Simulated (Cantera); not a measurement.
Feed: 1 mol CHF₃, 0.17 mol H₂, equilibrated at 2798 K and 1.00 bar.

Cantera equilibrium calculation (NASA polynomials, part measured and part estimated; ideal gas, pure solids and liquids). Candidate condensed phases: C, C₆H₆, C₇H₈, C₈H₁₈; 95 gas species. The tables' values for C₂F₄ are old estimates; treat these amounts as uncertain. Gases not in the tables: C₂F₆ and larger saturated fluorocarbons. Kinetics and transport are ignored.

Base state: HF 0.605, CF₂ 0.226, F 0.114, CF₄ 0.0359, CF₃ 0.0110, CF 0.00835, H 0.000147, C₂F₂ 6.85e-5 (mole fractions); condensed: C(graphite).

Task: What changes in the equilibrium state with this change: pressure from 1.00 bar to 0.220 bar?

Result: 
| species | before | after |
|---|---|---|
| HF | 0.605 | 0.547 |
| F | 0.114 | 0.227 |
| CF₂ | 0.226 | 0.199 |
| CF₄ | 0.0359 | 0.00611 |
| CF₃ | 0.0110 | 0.00426 |
| CF | 0.00835 | 0.0167 |
| C₂F₄ | 2.44e-5 | 4.16e-6 |
| CHF₃ | 2.68e-5 | 4.68e-6 |
| C₂ | 3.01e-6 | 1.37e-5 |
| C(graphite), mol | 0.377 | 0.446 |
